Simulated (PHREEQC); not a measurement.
Synthetic water in mg/L, 25 °C, pH 6.17, pe 0.3: Na 0.0207; K 0.00309; Ca 0.000661; Mg 0.0102; Cl 0.00833; S(6) as SO4 0.0187; Alkalinity as HCO3 0.0754; Fe(2) 0.00257; Li 1.16e-05; N(-3) as NH4 0.00022; Br 1.49e-05; B 3.29e-05; Sr 0.000993.

Valence states are taken as typed.

All values are PHREEQC results (ion-association model, phreeqc.dat), not measurements.

Each row changes one thing in this solution. Precipitation was switched off in this run.

```tsv
case	ionic strength (mol/kgw)	CO2 (mol/kgw)	HCO3- (mol/kgw)	CO3-2 (mol/kgw)	MgSO4 (mol/kgw)	HSO4- (mol/kgw)	SI of Siderite (FeCO3)	SI of Celestite (SrSO4)
as made	3.29e-6	2.88e-6	1.90e-6	1.33e-10	1.88e-11	1.27e-11	-6.33	-8.01
pH from 6.17 to 5.87 at the same alkalinity	3.96e-6	7.81e-6	2.58e-6	9.03e-11	1.88e-11	2.53e-11	-6.50	-8.01
Na from 0.0207 to 0.0103 mg/L	3.06e-6	2.88e-6	1.90e-6	1.33e-10	1.88e-11	1.27e-11	-6.33	-8.01
all concentrations times 4 at the same typed pH	1.11e-5	8.50e-6	5.61e-6	3.94e-10	2.97e-10	5.06e-11	-5.26	-6.81
pH from 6.17 to 5.5 at the same alkalinity	5.78e-6	3.12e-5	4.40e-6	6.59e-11	1.87e-11	5.93e-11	-6.64	-8.01
temperature from 25 to 20 °C at the same typed pH	3.29e-6	3.09e-6	1.90e-6	1.19e-10	1.65e-11	1.14e-11	-6.41	-8.03
```
